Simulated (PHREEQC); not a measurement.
PHREEQC input (ion-association model, wateq4f.dat):

```
SOLUTION 1
  temp 25
  units mol/kgw
  pH 7 charge
  F 0.151
  N(-3) 0.001
END
```

Output (species under 1e-10 mol/kgw left out):

```
Initial solution 1.

-----------------------------Solution composition------------------------------

	Elements           Molality       Moles

	F                 1.510e-01   1.510e-01
	N(-3)             1.000e-03   1.000e-03

----------------------------Description of solution----------------------------

                                       pH  =   2.056      Charge balance
                                       pe  =   4.000
                        Activity of water  =   0.998
                 Ionic strength (mol/kgw)  =   1.065e-02
                       Mass of water (kg)  =   1.000e+00
                 Total alkalinity (eq/kg)  =  -1.500e-01
                       Temperature (°C)  =  25.00
                  Electrical balance (eq)  =  -1.990e-13
 Percent error, 100*(Cat-|An|)/(Cat+|An|)  =  -0.00
                               Iterations  =   9
                                  Total H  = 1.111664e+02
                                  Total O  = 5.550622e+01

----------------------------Distribution of species----------------------------

                                               Log       Log       Log    mole V
   Species          Molality    Activity  Molality  Activity     Gamma  cm³/mol

   H+              9.649e-03   8.794e-03    -2.016    -2.056    -0.040      0.00
   H2O             5.551e+01   9.977e-01     1.744    -0.001     0.000     18.07
F             1.510e-01
   HF              9.268e-02   9.290e-02    -1.033    -1.032     0.001     (0)
   H2F2            2.244e-02   2.249e-02    -1.649    -1.648     0.001     (0)
   F-              7.851e-03   7.045e-03    -2.105    -2.152    -0.047     (0)
   HF2-            2.799e-03   2.511e-03    -2.553    -2.600    -0.047     (0)
N(-3)         1.000e-03
   NH4+            1.000e-03   8.993e-04    -3.000    -3.046    -0.046     (0)

------------------------------Saturation indices-------------------------------

  Phase               SI** log IAP   log K(298 K,   1 atm)

  H2(g)           -12.11    -15.26   -3.15  H2
  H2O(g)           -1.51     -0.00    1.51  H2O
  NH3(g)          -12.00    -10.23    1.77  NH3
  O2(g)           -58.97    -61.86   -2.89  O2

**For a gas, SI = log10(fugacity). Fugacity = pressure * phi / 1 atm.
  For ideal gases, phi = 1.
```

No solid was allowed to form. Complexes and solids missing from the database can't appear. wateq4f.dat counts part of the HF as a dimer, H2F2, which phreeqc.dat doesn't know; its constant is uncertain. Rows of some solids may be left out of the saturation table. The pe isn't typed and stays at its default of 4, so the indices of metals, sulfur and redox gases mean little.
